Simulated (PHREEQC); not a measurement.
PHREEQC input (ion-association model, wateq4f.dat):

```
SOLUTION 1
  temp 36
  units mol/kgw
  pH 7 charge
  F 0.66676
  Si 0.11
  B 0.00069
  S(6) 0.0069
END
```

Output:

```
Initial solution 1.

-----------------------------Solution composition------------------------------

	Elements           Molality       Moles

	B                 6.900e-04   6.900e-04
	F                 6.668e-01   6.668e-01
	S(6)              6.900e-03   6.900e-03
	Si                1.100e-01   1.100e-01

----------------------------Description of solution----------------------------

                                       pH  =   0.760      Charge balance
                                       pe  =   4.000
                        Activity of water  =   0.994
                 Ionic strength (mol/kgw)  =   3.330e-01
                       Mass of water (kg)  =   1.000e+00
                 Total alkalinity (eq/kg)  =  -6.806e-01
                       Temperature (°C)  =  36.00
                  Electrical balance (eq)  =   1.175e-13
 Percent error, 100*(Cat-|An|)/(Cat+|An|)  =   0.00
                               Iterations  =  10
                                  Total H  = 1.112678e+02
                                  Total O  = 5.554228e+01

----------------------------Distribution of species----------------------------

                                               Log       Log       Log    mole V
   Species          Molality    Activity  Molality  Activity     Gamma  cm³/mol

   H+              2.243e-01   1.739e-01    -0.649    -0.760    -0.111      0.00
   OH-             1.902e-13   1.256e-13   -12.721   -12.901    -0.180     (0)
   H2O             5.551e+01   9.939e-01     1.744    -0.003     0.000     18.13
B             6.900e-04
   BF4-            6.210e-04   3.888e-04    -3.207    -3.410    -0.203     (0)
   H3BO3           5.033e-05   5.434e-05    -4.298    -4.265     0.033     (0)
   BF3OH-          1.670e-05   1.046e-05    -4.777    -4.981    -0.203     (0)
   BF2(OH)2-       1.998e-06   1.251e-06    -5.699    -5.903    -0.203     (0)
   BF(OH)3-        2.043e-09   1.279e-09    -8.690    -8.893    -0.203     (0)
   H2BO3-          3.486e-13   2.183e-13   -12.458   -12.661    -0.203     (0)
F             6.668e-01
   SiF6-2          1.079e-01   2.620e-02    -0.967    -1.582    -0.615     (0)
   HF              1.564e-02   1.689e-02    -1.806    -1.772     0.033     (0)
   BF4-            6.210e-04   3.888e-04    -3.207    -3.410    -0.203     (0)
   H2F2            4.594e-04   4.961e-04    -3.338    -3.304     0.033     (0)
   F-              8.009e-05   5.290e-05    -4.096    -4.277    -0.180     (0)
   BF3OH-          1.670e-05   1.046e-05    -4.777    -4.981    -0.203     (0)
   HF2-            5.572e-06   3.681e-06    -5.254    -5.434    -0.180     (0)
   BF2(OH)2-       1.998e-06   1.251e-06    -5.699    -5.903    -0.203     (0)
   BF(OH)3-        2.043e-09   1.279e-09    -8.690    -8.893    -0.203     (0)
H(0)          3.568e-13
   H2              1.784e-13   1.926e-13   -12.749   -12.715     0.033     (0)
O(0)          0.000e+00
   O2              0.000e+00   0.000e+00   -63.564   -63.531     0.033     (0)
S(6)          6.900e-03
   HSO4-           6.080e-03   4.191e-03    -2.216    -2.378    -0.162     (0)
   SO4-2           8.199e-04   1.930e-04    -3.086    -3.714    -0.628     (0)
Si            1.100e-01
   SiF6-2          1.079e-01   2.620e-02    -0.967    -1.582    -0.615     (0)
   H4SiO4          2.072e-03   2.237e-03    -2.684    -2.650     0.033     (0)
   H3SiO4-         4.012e-12   2.710e-12   -11.397   -11.567    -0.170     (0)
   H2SiO4-2        8.100e-24   2.074e-24   -23.091   -23.683    -0.592     (0)

------------------------------Saturation indices-------------------------------

  Phase               SI** log IAP   log K(309 K,   1 atm)

  Chalcedony        0.78     -2.64   -3.43  SiO2
  Cristobalite      0.80     -2.64   -3.44  SiO2
  H2(g)            -9.52    -12.72   -3.20  H2
  H2O(g)           -1.24     -0.00    1.24  H2O
  O2(g)           -60.57    -63.53   -2.96  O2
  Quartz            1.18     -2.64   -3.82  SiO2
  Silicagel         0.26     -2.64   -2.90  SiO2
  SiO2(a)          -0.02     -2.64   -2.62  SiO2

**For a gas, SI = log10(fugacity). Fugacity = pressure * phi / 1 atm.
  For ideal gases, phi = 1.
```

No solid was allowed to form. The solution is supersaturated, for example in Quartz (slow to form), Chalcedony (slow to form), so a real one may precipitate; this is no full list. At this temperature some constants are extrapolated from 25 °C, and those without enthalpy data are left unchanged. SiF6-2 is the database's only silicon fluoride. Real BF4- forms and hydrolyses slowly; the run takes it at equilibrium. Rows of some solids may be left out of the saturation table. The pe isn't typed and stays at its default of 4, so the indices of metals, sulfur and redox gases mean little. Solids whose constants lack an enthalpy keep their 25 °C log K in the table.
